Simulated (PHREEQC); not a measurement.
## Hard or scaling water

Dissolve 0.0037 mol/kgw MgCl2, 0.24 mol/kgw Na2SO4 and 0.0035 mol/kgw KCl at 20 °C. Closed to the air; pH follows from the charge balance.

Computed with PHREEQC (ion-association model, phreeqc.dat).

Question: Give the saturation index SI = log(IAP/K) of Sylvite (KCl), Halite (NaCl), before anything precipitates. Which could form?

Answer: Sylvite -5.76; Halite -4.25. All of them are undersaturated.

A positive SI says that a solid can form, not how fast.
